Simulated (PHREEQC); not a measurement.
0.43 g of hydrous ferric oxide (600 m²/g; 0.2 weak and 0.005 strong sites per Fe, Dzombak-Morel constants, diffuse double layer) in 1 kg of water with 0.05 mol/kgw of an inert sodium salt and 0.00012 mol SrCl2, 9.2e-06 mol CaCl2 and 3.5e-05 mol CuSO4, at 25 °C; the pH is set by adding NaOH or the inert anion's acid. Oxygen alone is held at its pressure in air (log pO2 = -0.68). No CO2 enters from the air. Precipitation was switched off in this run.

The series has 13 steps of pH, from 4 to 12.

Equilibrium calculation in PHREEQC: ion-association model, wateq4f.dat.

### Question
Near which pH is half of the Sr sorbed, and on which side is more sorbed?

### Answer
Near pH 9.2, with more sorbed at higher pH.

### Question
Near which pH is half of the Ca sorbed, and on which side is more sorbed?

### Answer
Near pH 8.8, with more sorbed at higher pH.

### Question
Near which pH is half of the S sorbed, and on which side is more sorbed?

### Answer
Near pH 6.4, with more sorbed at lower pH.

Along this series the solution becomes supersaturated in solids that the run did not let form, among them Tenorite. The database's constant for dissolved Cu(OH)2 is higher than later reviews accept.
